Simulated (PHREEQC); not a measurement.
PHREEQC input (Pitzer model, pitzer.dat):

```
SOLUTION 1
  temp 25
  units mol/kgw
  pH 7 charge
  Cl 0.86
  Ba 0.37
  Li 0.12
END
```

Output:

```
Initial solution 1.

-----------------------------Solution composition------------------------------

	Elements           Molality       Moles

	Ba                3.700e-01   3.700e-01
	Cl                8.600e-01   8.600e-01
	Li                1.200e-01   1.200e-01

----------------------------Description of solution----------------------------

                                       pH  =   6.866      Charge balance
                                       pe  =   4.000
    Specific Conductance (µS/cm,  25°C)  = 59600
                        Density (g/cm³)  =   1.06568
                               Volume (L)  =   1.01544
                        Activity of water  =   0.978
                 Ionic strength (mol/kgw)  =   1.230e+00
                       Mass of water (kg)  =   1.000e+00
                 Total alkalinity (eq/kg)  =   4.328e-15
                       Temperature (°C)  =  25.00
                  Electrical balance (eq)  =   4.851e-09
 Percent error, 100*(Cat-|An|)/(Cat+|An|)  =   0.00
                               Iterations  =   5
                         Gamma iterations  =   3
                      Osmotic coefficient  =   0.92717
                         Density of water  =   0.99704
                                  Total H  = 1.110124e+02
                                  Total O  = 5.550622e+01

----------------------------Distribution of species----------------------------

                                                    MacInnes  MacInnes
                                MacInnes       Log       Log       Log    mole V
   Species          Molality    Activity  Molality  Activity     Gamma  cm³/mol

   OH-             1.588e-07   7.267e-08    -6.799    -7.139    -0.340     -1.75
   H+              1.588e-07   1.362e-07    -6.799    -6.866    -0.067      0.00
   H2O             5.551e+01   9.777e-01     1.744    -0.010     0.000     18.07
Ba            3.700e-01
   Ba+2            3.700e-01   8.965e-02    -0.432    -1.047    -0.616    -10.37
Cl            8.600e-01
   Cl-             8.600e-01   5.100e-01    -0.066    -0.292    -0.227     19.04
Li            1.200e-01
   Li+             1.200e-01   9.881e-02    -0.921    -1.005    -0.084     -0.49

------------------------------Saturation indices-------------------------------

  Phase               SI** log IAP   log K(298 K,   1 atm)

  H2O(g)           -1.51     -0.01    1.50  H2O

**For a gas, SI = log10(fugacity). Fugacity = pressure * phi / 1 atm.
  For ideal gases, phi = 1.
```

No solid was allowed to form. Rows of some solids may be left out of the saturation table. The pe isn't typed and stays at its default of 4, so the indices of metals, sulfur and redox gases mean little.
